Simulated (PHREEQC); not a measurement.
0.035 mol of Quartz (SiO2) reacts with 1 kg of water holding 0.018 mol/kgw KCl at 60 °C by the database's rate law, with 5.3 m² per mol, salt factor 1. Oxygen is held at 0.21 atm. The system is closed to CO2. The run lets Sylvite precipitate or redissolve, and no other solid.

Base run: PHREEQC, ion-association model, phreeqc.dat. Each further column changes one thing. The table gives dissolved Si (mol/kgw).

```json
[
 {"time (s)": "20000", "base": "3.42e-9", "surface area ten times larger": "3.42e-8", "temperature from 60 to 75 °C": "1.38e-8"},
 {"time (s)": "50200", "base": "8.58e-9", "surface area ten times larger": "8.57e-8", "temperature from 60 to 75 °C": "3.48e-8"},
 {"time (s)": "200000", "base": "3.42e-8", "surface area ten times larger": "3.41e-7", "temperature from 60 to 75 °C": "1.38e-7"},
 {"time (s)": "796000", "base": "1.36e-7", "surface area ten times larger": "1.36e-6", "temperature from 60 to 75 °C": "5.51e-7"},
 {"time (s)": "2000000", "base": "3.41e-7", "surface area ten times larger": "3.40e-6", "temperature from 60 to 75 °C": "1.38e-6"},
 {"time (s)": "5020000", "base": "8.56e-7", "surface area ten times larger": "8.45e-6", "temperature from 60 to 75 °C": "3.46e-6"},
 {"time (s)": "2.00e7", "base": "3.40e-6", "surface area ten times larger": "3.23e-5", "temperature from 60 to 75 °C": "1.36e-5"}
]
```

At this temperature some constants are extrapolated from 25 °C, and those without enthalpy data are left unchanged.
